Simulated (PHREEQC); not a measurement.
PHREEQC input (ion-association model, wateq4f.dat):

```
SOLUTION_MASTER_SPECIES
  An  An-  0  An  62.0  # stands for a non-complexing anion
SOLUTION_SPECIES
  An- = An-
    -log_k 0
    -gamma 3.0 0
  PO4-3 + 3H+ = H3PO4  # constants of phreeqc.dat
    -log_k 21.721
    -delta_h -10.1 kJ
PHASES
  Fix_H+
    H+ = H+
    -log_k 0
SOLUTION 1
  temp 25
  units mmol/kgw
  pH 7 charge
  P 6.8e-05
  Na 50.0001
  Cl 0.108
  Pb 0.033
  Cu(2) 0.021
  An 50
END
SELECTED_OUTPUT 1
  -reset false
  -pH true
  -pe true
  -ionic_strength true
  -water true
  -totals Cl Cu Na P Pb Cu(1) Cu(2)
  -molalities Hfo_wOH Hfo_wOH2+ Hfo_wO- Hfo_sOH Hfo_sOH2+ Hfo_sO- Hfo_wH2PO4 Hfo_wHPO4- Hfo_wPO4-2 Hfo_sOCu+
    Hfo_wOCu+ Hfo_sOPb+ Hfo_wOPb+
  -saturation_indices Cu(OH)2 Atacamite Cu3(PO4)2:3H2O Litharge Cotunnite Laurionite Clpyromorphite Hxypyromorphite Halite
USER_PUNCH 1
  -headings sigma psi
  10 PUNCH EDL("sigma", "Hfo"), EDL("psi", "Hfo")
PRINT
  -reset false
USE solution 1
SURFACE 1
  Hfo_wOH 4.26966e-05 600 0.019
  Hfo_sOH 1.06742e-06
EQUILIBRIUM_PHASES 1
  Fix_H+ -4 HAn 10
    -force_equality true
  O2(g) -0.68 10
END
# ... the last block is repeated for the other 12 points of pH, with NaOH or the acid as the point needs
```

Selected output (columns that matter, 13 of 13 rows; pH added in front):

```
pH	mu	Cu	Na	P	Pb	si_Cu(OH)2	si_Atacamite	si_Cu3(PO4)2:3H2O	si_Litharge	si_Cotunnite	si_Clpyromorphite	si_Hxypyromorphite	si_Halite	sigma
4	0.050294	2.0984e-05	0.05	2.1822e-11	3.2226e-05	-5.637	-9.3902	-24.472	-9.5563	-8.1796	-10.71	-24.294	-7.0246	0.29416
4.5	0.05021	2.0931e-05	0.05	1.8501e-11	3.1951e-05	-4.6379	-7.8921	-22.613	-8.56	-8.1831	-7.9356	-21.019	-7.0245	0.2398
5	0.050179	2.0572e-05	0.05	1.9922e-11	3.165e-05	-3.6456	-6.4074	-20.576	-7.5643	-8.1874	-4.8677	-17.451	-7.0245	0.18409
5.5	0.050158	1.865e-05	0.05	2.3128e-11	3.0163e-05	-2.6891	-4.9944	-18.598	-6.5862	-8.2092	-1.8133	-13.897	-7.0244	0.14204
6	0.050141	1.4465e-05	0.050011	1.921e-11	2.6314e-05	-1.8053	-3.7266	-17.171	-5.6486	-8.2716	0.5371	-11.047	-7.0243	0.12803
6.5	0.050132	1.1263e-05	0.050028	1.2859e-11	2.2149e-05	-0.9569	-2.53	-16.151	-4.7333	-8.3562	2.3267	-8.7573	-7.0241	0.13052
7	0.050122	1.1216e-05	0.050047	1.4463e-11	1.8045e-05	-0.2256	-1.5673	-15.252	-3.8523	-8.4751	4.289	-6.295	-7.0239	0.12626
7.5	0.050113	1.5252e-05	0.05007	3.282e-11	1.2895e-05	0.1769	-1.2621	-15.002	-3.082	-8.7046	6.2042	-3.8798	-7.0236	0.1089
8	0.050109	1.8944e-05	0.050085	1.1292e-10	9.2698e-06	0.3152	-1.4855	-15.377	-2.4215	-9.0441	7.8227	-1.7614	-7.0234	0.088692
8.5	0.05011	2.0405e-05	0.050094	4.691e-10	8.2516e-06	0.3534	-1.909	-15.977	-1.8257	-9.4482	9.23	0.1459	-7.0233	0.070546
9	0.050118	2.0813e-05	0.050107	2.2252e-09	8.5653e-06	0.363	-2.3899	-16.581	-1.32	-9.9425	10.309	1.7254	-7.0232	0.053037
9.5	0.050145	2.0922e-05	0.050138	1.1203e-08	9.3404e-06	0.3654	-2.885	-17.166	-0.9499	-10.572	10.77	2.6862	-7.023	0.035698
10	0.050231	2.0953e-05	0.050228	4.0021e-08	1.0247e-05	0.3659	-3.3841	-18.065	-0.7531	-11.376	9.9046	2.3206	-7.0223	0.019133
```

Along this series the solution becomes supersaturated in solids that the run did not let form, among them Cu(OH)2, Clpyromorphite, Hxypyromorphite. Species that the database lacks are ignored. H3PO4, which wateq4f.dat lacks, is added to it with the constant of phreeqc.dat. The database has no phosphate complexes of Pb, Cu. The database's constant for dissolved Cu(OH)2 is higher than later reviews accept.
